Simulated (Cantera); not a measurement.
# Dilute partial oxidation

An isothermal, constant-pressure homogeneous reactor starts with 1.95 % C₂H₆, 0.371 % O₂, 97.7 % N₂, equivalence ratio 18, at 1550 K and 5.00 bar.

Cantera simulation using GRI-Mech 3.0 (53 species, 325 reactions); the numbers are that mechanism's predictions, not measurements. GRI-Mech 3.0 stops at C3 and has no aromatics, soot or wall deposition, so with more carbon than oxygen in the feed, carbon stays in small species such as C2H2 where larger ones or solid carbon would form.

```
t (s)      x C₂H₆      x O₂      x NO    x CH₄   x CH₂CO
--------  -------  --------  --------  -------  --------
5.00e-5    0.0100   0.00325   3.52e-9  0.00172   8.31e-5
0.000170  0.00133   0.00187   1.30e-8  0.00406  0.000404
0.000576  6.92e-5  0.000754   1.84e-8  0.00481  0.000275
0.00196   1.62e-5  0.000313   1.65e-8  0.00505   6.35e-5
0.00665   5.06e-6  0.000110   1.41e-8  0.00509   9.65e-6
0.0226    2.61e-6   1.59e-5   1.10e-8  0.00501   1.30e-6
0.0766    2.07e-6   6.66e-8   6.02e-9  0.00473   3.37e-7
0.260     1.50e-6    <1e-12  8.39e-10  0.00400   3.23e-7
0.884     8.22e-7    <1e-12  3.20e-11  0.00286   2.93e-7
3.00      5.50e-7    <1e-12  2.26e-11  0.00223   2.10e-7
```
x: mole fraction; the columns are a selection and need not sum to one.

Equilibrium at this temperature and pressure: C₂H₆ 9.79e-8, O₂ <1e-12, NO <1e-12, CH₄ 0.000971, CH₂CO 4.85e-9 (gas phase only).
